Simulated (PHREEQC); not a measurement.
Dissolve 0.0067 mol/kgw H2SO4, 0.00074 mol/kgw Li2SO4 and 0.00062 mol/kgw Fe2(SO4)3 at 20 °C. Closed to the air; pH follows from the charge balance.

Model: ion-association model, phreeqc.dat, run in PHREEQC.

**Question.** Give the saturation index SI = log(IAP/K) of Fe(OH)3(a) (Fe(OH)3), Hematite (Fe2O3), before anything precipitates. Which could form?

**Answer.** Fe(OH)3(a) -3.33; Hematite +6.74. Supersaturated: Hematite. (pH 2.03.)
